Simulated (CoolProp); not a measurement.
The fluid at 512.42 K and 1.43 MPa flows at 13 m/s in a round tube of 1 mm bore and 15 µm roughness, fully developed (64/Re and Nu = 3.66 if laminar; Colebrook and Gnielinski if turbulent). The same conditions are run with several fluids, on thermodynamics alone (safety and materials aside).

Model: reference Helmholtz-energy equation of state of each fluid (p-xylene: Zhou 2012; ethylbenzene: Zhou 2012; n-dodecane: Lemmon 2004; m-xylene: Zhou 2012; n-decane: Lemmon 2006), in CoolProp.

| fluid | Reynolds number | Darcy friction factor | pressure drop (Pa/m) | heat-transfer coefficient (W/(m² K)) | mass flow (kg/h) |
|---|---|---|---|---|---|
| p-xylene | 75100 | 0.0443 | (withheld) | 53200 | 23.5 |
| ethylbenzene | (withheld) | 0.0443 | 2420000 | 52800 | (withheld) |
| n-dodecane | 44200 | 0.0447 | 2180000 | 40900 | 21.2 |
| m-xylene | 73600 | 0.0443 | (withheld) | (withheld) | 23.6 |
| n-decane | 53200 | (withheld) | (withheld) | (withheld) | 19.9 |

Question: Some entries are withheld; supply them.

Answer: 
- p-xylene, pressure drop (Pa/m): 2400000
- ethylbenzene, Reynolds number: 72400
- ethylbenzene, mass flow (kg/h): 23.7
- m-xylene, pressure drop (Pa/m): 2410000
- m-xylene, heat-transfer coefficient (W/(m² K)): 51800
- n-decane, Darcy friction factor: 0.0446
- n-decane, pressure drop (Pa/m): 2040000
- n-decane, heat-transfer coefficient (W/(m² K)): 43100

Transport values come from each fluid's own correlations; those of ethylbenzene are estimates that may be off by 10 % or more.
